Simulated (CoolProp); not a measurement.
A single-stage vapour-compression cycle with acetone: evaporating at 324.15 K (dew point), condensing at 385.15 K (bubble point), superheat 10 K, subcooling 0 K, compressor efficiency 0.7, no pressure losses. Each further row changes one setting.

Values from CoolProp's reference Helmholtz-energy equation of state, Lemmon 2006. It is a short technical equation, of lower accuracy than the large ones.

```
case                              cooling COP  pressure ratio  discharge temperature (K)  refrigerating effect (kJ/kg)  volumetric capacity (kJ/m³)
--------------------------------  -----------  --------------  -------------------------  ----------------------------  ---------------------------
as stated                                3.06            5.91                      423.6                           381                          704
evaporating temperature 329.15 K         3.44            4.96                      420.3                           387                          842
condensing temperature 380.15 K          3.40            5.23                      417.3                           393                          726
subcooling 5 K                           3.16            5.91                      423.6                           393                          726
superheat 20 K                           3.07            5.91                      434.2                           396                          707
compressor efficiency 0.6                2.62            5.91                      434.8                           381                          704
```
